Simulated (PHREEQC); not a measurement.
Solution A (0.97 mmol/kgw HF and 120 mmol/kgw KOH) is mixed with solution B (0.048 mol/kgw HCl, 0.081 mol/kgw AlCl3 and 0.0044 mol/kgw KCl) at 25 °C; shares are by mass of water, 1 kg in all. Oxygen alone is held at its pressure in air (log pO2 = -0.68). The system is closed to CO2. Nothing may precipitate in this run.

The series has 11 steps of share of solution B, from 0 to 1.

All values are PHREEQC results (ion-association model, wateq4f.dat), not measurements.

Question: Between which two steps does the pH jump most, and from what to what?

Answer: Between share of solution B = 0.2 and 0.3: from 12.20 to 6.29.

Along this series the solution becomes supersaturated in solids that the run did not let form, among them Boehmite. Fluoro complexes past AlF4- and FeF3 are missing from the database.
